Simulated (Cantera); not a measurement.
Source: NASA polynomial tables (part measured, part estimated), evaluated in Cantera. Values are per mole of reaction as written; species without (g) are pure solids or liquids, kept so even where they would boil at 1 bar.

Task: Between 300 and 723 K, where is each reaction favourable under standard conditions?
- 5 HgO + NH3(g) = NO2(g) + 5 Hg + 3 OH(g)

Result: 
- 5 HgO + NH3(g) = NO2(g) + 5 Hg + 3 OH(g): ΔG° is 464 kJ at 300 K and 202 kJ at 723 K; it stays positive (K < 1). ΔH° is 639 kJ and ΔS° 605 J/K at 723 K.
